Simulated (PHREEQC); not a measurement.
Synthetic water in mg/kgw, 56 °C, pH 6.65, pe 0.7: Na 6.72; K 0.000453; Ca 11.4; Mg 3.65; Cl 10.1; S(6) as SO4 4.98; Alkalinity as HCO3 46.2; B 0.0152; Si as SiO2 0.0693.

Valence states are taken as typed.

Computed with PHREEQC (ion-association model, wateq4f.dat).

Task: Give the saturation index SI = log(IAP/K) of Quartz (SiO2), Chalcedony (SiO2), Gypsum (CaSO4:2H2O), Brucite (Mg(OH)2), before anything precipitates. Which could form?

Result: Quartz -2.37; Chalcedony -2.71; Gypsum -3.40; Brucite -5.58. All of them are undersaturated. (pH 6.65.)

Away from 25 °C the constants follow the database's enthalpies or fits; those with neither stay at their 25 °C values.
